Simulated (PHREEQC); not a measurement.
Acid rinse or clean

Dissolve 0.0054 mol HCl, 0.0089 mol CuSO4 and 0.25 mol MgCl2 per kg of water at 20 °C. Closed to the air; pH follows from the charge balance.

Computed with PHREEQC (ion-association model, wateq4f.dat).

**Question.** Give the saturation index SI = log(IAP/K) of Epsomite (MgSO4:7H2O), Tenorite (CuO), Chalcanthite (CuSO4:5H2O), before anything precipitates. Which could form?

**Answer.** Epsomite -2.34; Tenorite -5.80; Chalcanthite -3.50. All of them are undersaturated. (pH 2.41.)

Caution: at this ionic strength the ion-association model is outside its range; a Pitzer model would be the better tool where its parameters exist.

A positive SI says that a solid can form, not how fast.
